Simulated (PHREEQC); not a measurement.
PHREEQC input (ion-association model, wateq4f.dat):

```
SOLUTION_SPECIES
  PO4-3 + 3H+ = H3PO4  # constants of phreeqc.dat
    -log_k 21.721
    -delta_h -10.1 kJ
SOLUTION 1
  temp 20
  units mol/kgw
  pH 7 charge
  P 0.27
  Na 0.27
  S(6) 0.000558
  Ni 7.8e-05
END
```

Output (species under 1e-12 mol/kgw left out):

```
Initial solution 1.

-----------------------------Solution composition------------------------------

	Elements           Molality       Moles

	Na                2.700e-01   2.700e-01
	Ni                7.800e-05   7.800e-05
	P                 2.700e-01   2.700e-01
	S(6)              5.580e-04   5.580e-04

----------------------------Description of solution----------------------------

                                       pH  =   4.189      Charge balance
                                       pe  =   4.000
                        Activity of water  =   0.991
                 Ionic strength (mol/kgw)  =   2.712e-01
                       Mass of water (kg)  =   1.000e+00
                 Total alkalinity (eq/kg)  =  -9.600e-04
                       Temperature (°C)  =  20.00
                  Electrical balance (eq)  =   1.872e-14
 Percent error, 100*(Cat-|An|)/(Cat+|An|)  =   0.00
                               Iterations  =  10
                                  Total H  = 1.115534e+02
                                  Total O  = 5.658845e+01

----------------------------Distribution of species----------------------------

                                               Log       Log       Log    mole V
   Species          Molality    Activity  Molality  Activity     Gamma  cm³/mol

   H+              8.228e-05   6.478e-05    -4.085    -4.189    -0.104      0.00
   OH-             1.518e-10   1.038e-10    -9.819    -9.984    -0.165     (0)
   H2O             5.551e+01   9.908e-01     1.744    -0.004     0.000     18.05
Na            2.700e-01
   Na+             2.698e-01   1.971e-01    -0.569    -0.705    -0.136     (0)
   NaSO4-          1.430e-04   1.043e-04    -3.845    -3.982    -0.137     (0)
   NaHPO4-         9.582e-05   6.989e-05    -4.019    -4.156    -0.137     (0)
Ni            7.800e-05
   Ni+2            7.756e-05   2.299e-05    -4.110    -4.639    -0.528     (0)
   NiSO4           4.393e-07   4.676e-07    -6.357    -6.330     0.027     (0)
   NiOH+           4.601e-11   3.395e-11   -10.337   -10.469    -0.132     (0)
   Ni(SO4)2-2      9.648e-12   2.860e-12   -11.016   -11.544    -0.528     (0)
P             2.700e-01
   H2PO4-          2.676e-01   1.952e-01    -0.573    -0.710    -0.137     (0)
   H3PO4           1.646e-03   1.752e-03    -2.784    -2.757     0.027     (0)
   HPO4-2          6.731e-04   1.818e-04    -3.172    -3.740    -0.568     (0)
   NaHPO4-         9.582e-05   6.989e-05    -4.019    -4.156    -0.137     (0)
   PO4-3           2.173e-11   1.143e-12   -10.663   -11.942    -1.279     (0)
S(6)          5.580e-04
   SO4-2           4.137e-04   1.090e-04    -3.383    -3.963    -0.579     (0)
   NaSO4-          1.430e-04   1.043e-04    -3.845    -3.982    -0.137     (0)
   HSO4-           8.693e-07   6.169e-07    -6.061    -6.210    -0.149     (0)
   NiSO4           4.393e-07   4.676e-07    -6.357    -6.330     0.027     (0)
   Ni(SO4)2-2      9.648e-12   2.860e-12   -11.016   -11.544    -0.528     (0)

------------------------------Saturation indices-------------------------------

  Phase               SI** log IAP   log K(293 K,   1 atm)

  Bunsenite        -9.01      3.73   12.75  NiO
  H2(g)           -16.38    -19.51   -3.13  H2
  H2O(g)           -1.65     -0.00    1.64  H2O
  Mirabilite       -4.06     -5.41   -1.35  Na2SO4:10H2O
  Morenosite       -6.23     -8.63   -2.40  NiSO4:7H2O
  Ni(OH)2          -6.69      3.73   10.42  Ni(OH)2
  Ni3(PO4)2        -6.50    -37.80  -31.30  Ni3(PO4)2
  Ni4(OH)6SO4     -29.41      2.59   32.00  Ni4(OH)6SO4
  O2(g)           -52.16    -55.02   -2.85  O2
  Retgersite       -6.57     -8.63   -2.05  NiSO4:6H2O
  Thenardite       -5.20     -5.37   -0.17  Na2SO4

**For a gas, SI = log10(fugacity). Fugacity = pressure * phi / 1 atm.
  For ideal gases, phi = 1.
```

Precipitation was switched off in this run. H3PO4, which wateq4f.dat lacks, is added to it with the constant of phreeqc.dat. The database has no phosphate complexes of Ni. Rows of some solids may be left out of the saturation table. The pe isn't typed and stays at its default of 4, so the indices of metals, sulfur and redox gases mean little.
